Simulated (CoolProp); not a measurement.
Vapour-liquid equilibrium of R125 (1) + CF3OCH3 (HFE-143m) (2) at 274.2 K; x and y are mole fractions of (1).

Computed with CoolProp (multi-fluid Helmholtz-energy mixture model, Lemmon 2005 and Akasaka 2012; pair parameters Bell 2016).

### Question
Give the bubble pressure and the first vapour's composition at x = 0.25, 0.35, 0.95. Is there an azeotrope?

### Answer
x = 0.25: 362.1 kPa, y = 0.431; x = 0.35: 403.3 kPa, y = 0.552; x = 0.95: 669.5 kPa, y = 0.977. No azeotrope shows between x = 0.05 and 0.95.

Pair parameters are fitted to limited data, so mixtures are less certain than the pure fluids.
